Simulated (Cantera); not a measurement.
Charge: 1 mol CO, 0.08 mol NH₃, equilibrated at 2198 K and 26.0 mbar.

These are equilibrium values from Cantera (NASA tables, ideal gas, pure condensed phases), not measurements of a reactor. Candidate condensed phases: C, C₆H₆, C₇H₈, C₈H₁₈, H₂O; 136 gas species. Rates play no part.

Base state: CO 0.857, H₂ 0.0975, N₂ 0.0343, H 0.0108, HCN 2.31e-5, CO₂ 1.56e-5 (mole fractions); condensed: gas only.

Problem. What changes in the equilibrium state with this change: pressure from 26.0 mbar to 18.0 Pa?

Solution. 
| species | before | after |
|---|---|---|
| CO | 0.857 | 0.821 |
| H | 0.0108 | 0.0942 |
| H₂ | 0.0975 | 0.0515 |
| N₂ | 0.0343 | 0.0329 |
| HCN | 2.31e-5 | 1.47e-6 |
| CO₂ | 1.56e-5 | 1.11e-6 |

Problem. What changes in the equilibrium state with this change: temperature from 2198 K to 2475 K?

Solution. 
```json
[
 {"species": "CO", "before": "0.857", "after": "0.845"},
 {"species": "H₂", "before": "0.0975", "after": "0.0815"},
 {"species": "H", "before": "0.0108", "after": "0.0398"},
 {"species": "N₂", "before": "0.0343", "after": "0.0338"},
 {"species": "HCN", "before": "2.31e-5", "after": "2.00e-5"},
 {"species": "CO₂", "before": "1.56e-5", "after": "1.37e-5"}
]
```
